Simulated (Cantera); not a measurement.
What does this Cantera script print?

```python
import numpy as np
import cantera as ct

gas_names = """
    F FO FO2 F2 F2O O O2 O3 Si SiF SiF2 SiF3 SiF4 SiO SiO2 Si2 Si3
""".split()
cond_names = """
    Si(cr) Si(L) SiO2(Lqz) SiO2(hqz) SiO2(L)
""".split()


# ... load() reads the species with a 1 bar reference pressure and builds the phases ...
atoms = {
    'SiF4': {'Si': 1, 'F': 4},
    'O3': {'O': 3},
}
top_T = {}  # K; cautious upper limits of use, not melting points


# ... equilibrate(T, P, feed) seeds the gas with the atoms and calls Mixture.equilibrate('TP', solver="vcs", rtol=1e-11, max_steps=5000) ...
results = []
P = 13332.2  # Pa
for T in [1148, 1223, 1298, 1373, 1448, 1523, 1598, 1673, 1748, 1823, 1898, 1973]:
    for m in [0.31, 1.4, 2.4, 3.5, 4.6, 5.6, 6.7]:
        feed = {'SiF4': 1, 'O3': m}  # mol
        mix = equilibrate(T, P, feed)
        results.append((T, P, feed, dict(zip(mix.species_names, mix.species_moles))))

for T, P, feed, n in results:
    print(f"{T:7g} {feed['O3']:10.4g}  " + (" + ".join(c for c in cond_names if n.get(c, 0) > 1e-12) or "gas only"))
```

Result:

```
   1148       0.31  SiO2(hqz)
   1148        1.4  SiO2(hqz)
   1148        2.4  SiO2(hqz)
   1148        3.5  SiO2(hqz)
   1148        4.6  SiO2(hqz)
   1148        5.6  SiO2(hqz)
   1148        6.7  SiO2(hqz)
   1223       0.31  SiO2(hqz)
   1223        1.4  SiO2(hqz)
   1223        2.4  SiO2(hqz)
   1223        3.5  SiO2(hqz)
   1223        4.6  SiO2(hqz)
   1223        5.6  SiO2(hqz)
   1223        6.7  SiO2(hqz)
   1298       0.31  SiO2(hqz)
   1298        1.4  SiO2(hqz)
   1298        2.4  SiO2(hqz)
   1298        3.5  SiO2(hqz)
   1298        4.6  SiO2(hqz)
   1298        5.6  SiO2(hqz)
   1298        6.7  SiO2(hqz)
   1373       0.31  SiO2(hqz)
   1373        1.4  SiO2(hqz)
   1373        2.4  SiO2(hqz)
   1373        3.5  SiO2(hqz)
   1373        4.6  SiO2(hqz)
   1373        5.6  SiO2(hqz)
   1373        6.7  SiO2(hqz)
   1448       0.31  SiO2(hqz)
   1448        1.4  SiO2(hqz)
   1448        2.4  SiO2(hqz)
   1448        3.5  SiO2(hqz)
   1448        4.6  SiO2(hqz)
   1448        5.6  SiO2(hqz)
   1448        6.7  SiO2(hqz)
   1523       0.31  SiO2(hqz)
   1523        1.4  SiO2(hqz)
   1523        2.4  SiO2(hqz)
   1523        3.5  SiO2(hqz)
   1523        4.6  SiO2(hqz)
   1523        5.6  SiO2(hqz)
   1523        6.7  SiO2(hqz)
   1598       0.31  SiO2(hqz)
   1598        1.4  SiO2(hqz)
   1598        2.4  SiO2(hqz)
   1598        3.5  SiO2(hqz)
   1598        4.6  SiO2(hqz)
   1598        5.6  SiO2(hqz)
   1598        6.7  SiO2(hqz)
   1673       0.31  SiO2(hqz)
   1673        1.4  SiO2(hqz)
   1673        2.4  SiO2(hqz)
   1673        3.5  SiO2(hqz)
   1673        4.6  SiO2(hqz)
   1673        5.6  SiO2(hqz)
   1673        6.7  SiO2(hqz)
   1748       0.31  gas only
   1748        1.4  SiO2(L)
   1748        2.4  SiO2(L)
   1748        3.5  SiO2(L)
   1748        4.6  SiO2(L)
   1748        5.6  SiO2(L)
   1748        6.7  SiO2(L)
   1823       0.31  gas only
   1823        1.4  SiO2(L)
   1823        2.4  SiO2(L)
   1823        3.5  SiO2(L)
   1823        4.6  SiO2(L)
   1823        5.6  SiO2(L)
   1823        6.7  SiO2(L)
   1898       0.31  gas only
   1898        1.4  SiO2(L)
   1898        2.4  SiO2(L)
   1898        3.5  SiO2(L)
   1898        4.6  SiO2(L)
   1898        5.6  SiO2(L)
   1898        6.7  SiO2(L)
   1973       0.31  gas only
   1973        1.4  gas only
   1973        2.4  SiO2(L)
   1973        3.5  SiO2(L)
   1973        4.6  SiO2(L)
   1973        5.6  SiO2(L)
   1973        6.7  SiO2(L)
```

Cantera equilibrium calculation (NASA polynomials, part measured and part estimated; ideal gas, pure solids and liquids). The tables' values for SiF2, SiF3 are old estimates. The tables hold silica as quartz up to 1696 K and as liquid above; real silica turns to tridymite and cristobalite and melts near 1996 K.
